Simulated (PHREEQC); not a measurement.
PHREEQC input (Pitzer model, pitzer.dat):

```
SOLUTION 1
  temp 25
  units mol/kgw
  pH 7 charge
  Cl 2.3
  Li 2.3
END
```

Output (species under 1e-12 mol/kgw left out):

```
Initial solution 1.

-----------------------------Solution composition------------------------------

	Elements           Molality       Moles

	Cl                2.300e+00   2.300e+00
	Li                2.300e+00   2.300e+00

----------------------------Description of solution----------------------------

                                       pH  =   6.541      Charge balance
                                       pe  =   4.000
    Specific Conductance (µS/cm,  25°C)  = 134006
                        Density (g/cm³)  =   1.04821
                               Volume (L)  =   1.04703
                        Activity of water  =   0.906
                 Ionic strength (mol/kgw)  =   2.300e+00
                       Mass of water (kg)  =   1.000e+00
                 Total alkalinity (eq/kg)  =   3.408e-16
                       Temperature (°C)  =  25.00
                  Electrical balance (eq)  =  -6.826e-15
 Percent error, 100*(Cat-|An|)/(Cat+|An|)  =  -0.00
                               Iterations  =   6
                         Gamma iterations  =   4
                      Osmotic coefficient  =   1.18613
                         Density of water  =   0.99704
                                  Total H  = 1.110124e+02
                                  Total O  = 5.550622e+01

----------------------------Distribution of species----------------------------

                                                    MacInnes  MacInnes
                                MacInnes       Log       Log       Log    mole V
   Species          Molality    Activity  Molality  Activity     Gamma  cm³/mol

   OH-             1.521e-07   3.187e-08    -6.818    -7.497    -0.679     -0.20
   H+              1.521e-07   2.879e-07    -6.818    -6.541     0.277      0.00
   H2O             5.551e+01   9.064e-01     1.744    -0.043     0.000     18.07
Cl            2.300e+00
   Cl-             2.300e+00   1.313e+00     0.362     0.118    -0.243     19.38
Li            2.300e+00
   Li+             2.300e+00   3.923e+00     0.362     0.594     0.232     -0.22

------------------------------Saturation indices-------------------------------

  Phase               SI** log IAP   log K(298 K,   1 atm)

  H2O(g)           -1.55     -0.04    1.50  H2O

**For a gas, SI = log10(fugacity). Fugacity = pressure * phi / 1 atm.
  For ideal gases, phi = 1.
```

This is a speciation only: nothing precipitates in the calculation. Complexes and solids missing from the database can't appear. Rows of some solids may be left out of the saturation table. The pe isn't typed and stays at its default of 4, so the indices of metals, sulfur and redox gases mean little.
